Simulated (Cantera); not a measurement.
A closed system holds: 1 mol Al₂O₃, 2.7 mol MgO, 27 mol H₂, held at 1450 °C and 26.0 Pa.

Equilibrium computed with Cantera from the NASA thermochemical tables; the gas is ideal and each condensed phase is pure. Candidate condensed phases: Al, Al₂O₃, H₂O, Mg, MgAl₂O₄, MgO, Mg(OH)₂; 25 gas species. Mutual solubility and eutectic melting of coexisting phases are not modelled. Condensed phases not in the tables: alloys, solid solutions and most ternary compounds. Equilibrium is a limit: real reactors are often held back by kinetics, nucleation or transport.

Base state: H₂ 0.942, Mg 0.0233, H₂O 0.0233, H 0.0110, OH 1.49e-5, MgOH 1.04e-5 (mole fractions); condensed: MgAl₂O₄(s) + MgO(s).

Question: What changes in the equilibrium state with this change: temperature from 1450 °C to 1252 °C?

Answer: 
```csv
species,before,after
H₂,0.942,0.993
H₂O,0.0233,0.00269
Mg,0.0233,0.00269
H,0.0110,0.00146
OH,1.49e-5,1.23e-7
MgOH,1.04e-5,2.36e-7
"MgAl₂O₄(s), mol",1.000,1.00
"MgO(s), mol",1.05,1.63
```

Question: What changes in the equilibrium state with this change: temperature from 1450 °C to 975 °C?

Answer: 
```json
[
 {"species": "H₂", "before": "0.942", "after": "1.000"},
 {"species": "H₂O", "before": "0.0233", "after": "3.84e-5"},
 {"species": "Mg", "before": "0.0233", "after": "3.84e-5"},
 {"species": "H", "before": "0.0110", "after": "2.90e-5"},
 {"species": "OH", "before": "1.49e-5", "after": "<1e-9"},
 {"species": "MgOH", "before": "1.04e-5", "after": "<1e-9"},
 {"species": "MgAl₂O₄(s), mol", "before": "1.000", "after": "1.00"},
 {"species": "MgO(s), mol", "before": "1.05", "after": "1.70"}
]
```
